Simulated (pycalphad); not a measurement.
CALPHAD calculation (pycalphad, COST 507 light-alloy database (1999)), 1 atm. No gas phase is included, though pure Mg would boil below 1377 °C. The database dates from 1999; later assessments differ in places, in temperatures and in the compounds included. Diffusion is slow at the low end, where real alloys seldom reach equilibrium.

Molar enthalpy of Mg-1.34Si-1.44Cu (at.%) in equilibrium (SER reference):

```tsv
T (°C)	H (kJ/mol)	phases
1377	50.43	LIQUID
1297	47.70	LIQUID
1217	44.96	LIQUID
1137	42.23	LIQUID
1057	39.50	LIQUID
977	36.76	LIQUID
897	34.03	LIQUID
817	31.30	LIQUID
737	28.57	LIQUID
697	27.21	LIQUID
657	25.84	LIQUID
577	15.87	HCP_A3 + LIQUID + MG2SI
497	12.57	HCP_A3 + LIQUID + MG2SI
457	10.46	HCP_A3 + CUMG2 + MG2SI
417	9.28	HCP_A3 + CUMG2 + MG2SI
337	6.99	HCP_A3 + CUMG2 + MG2SI
257	4.77	HCP_A3 + CUMG2 + MG2SI
177	2.62	HCP_A3 + CUMG2 + MG2SI
97	0.53	HCP_A3 + CUMG2 + MG2SI
```

Cooling from 657 °C to 457 °C, across the freezing range, releases 15.4 kJ/mol, or 617 J/g. The slope is 34 J/(mol K) in the liquid and 29 J/(mol K) just below the solidus, where it includes any heat of precipitation. Liquidus 628 °C, solidus 478 °C. Changes were sought between steps of 40 K, so a narrower field can be missed.

Database names, with the compositions (at.%) that they take in these runs: MG2SI: Mg 67 Si 33; CUMG2: Mg 67 Cu 33. HCP_A3 is hcp.
